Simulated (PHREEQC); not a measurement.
PHREEQC input (ion-association model, phreeqc.dat):

```
SOLUTION 1
  temp 25
  units mol/kgw
  pH 7 charge
  F 0.14117
  K 0.00117
END
```

Output (species under 1e-12 mol/kgw left out):

```
Initial solution 1.

-----------------------------Solution composition------------------------------

	Elements           Molality       Moles

	F                 1.412e-01   1.412e-01
	K                 1.170e-03   1.170e-03

----------------------------Description of solution----------------------------

                                       pH  =   1.973      Charge balance
                                       pe  =   4.000
    Specific Conductance (µS/cm,  25°C)  = 4325
                        Density (g/cm³)  =   0.99827
                               Volume (L)  =   1.00461
                        Activity of water  =   0.997
                 Ionic strength (mol/kgw)  =   1.294e-02
                       Mass of water (kg)  =   1.000e+00
                 Total alkalinity (eq/kg)  =  -1.400e-01
                       Temperature (°C)  =  25.00
                  Electrical balance (eq)  =  -8.615e-17
 Percent error, 100*(Cat-|An|)/(Cat+|An|)  =  -0.00
                               Iterations  =   9
                                  Total H  = 1.111524e+02
                                  Total O  = 5.550622e+01

----------------------------Distribution of species----------------------------

                                               Log       Log       Log    mole V
   Species          Molality    Activity  Molality  Activity     Gamma  cm³/mol

   H+              1.177e-02   1.065e-02    -1.929    -1.973    -0.043      0.00
   OH-             1.067e-12   9.479e-13   -11.972   -12.023    -0.051     -4.02
   H2O             5.551e+01   9.975e-01     1.744    -0.001     0.000     18.07
F             1.412e-01
   HF              1.241e-01   1.244e-01    -0.906    -0.905     0.001     12.50
   F-              8.767e-03   7.790e-03    -2.057    -2.108    -0.051     -1.24
   HF2-            4.174e-03   3.719e-03    -2.379    -2.430    -0.050     22.14
K             1.170e-03
   K+              1.170e-03   1.040e-03    -2.932    -2.983    -0.051      9.08

------------------------------Saturation indices-------------------------------

  Phase               SI** log IAP   log K(298 K,   1 atm)

  H2(g)           -11.99    -15.10   -3.10  H2
  H2O(g)           -1.50     -0.00    1.50  H2O
  O2(g)           -59.30    -62.19   -2.89  O2

**For a gas, SI = log10(fugacity). Fugacity = pressure * phi / 1 atm.
  For ideal gases, phi = 1.
```

Precipitation was switched off in this run. Rows of some solids may be left out of the saturation table. The pe isn't typed and stays at its default of 4, so the indices of metals, sulfur and redox gases mean little. The printed conductance leaves out ions that have no diffusion coefficient in the database.
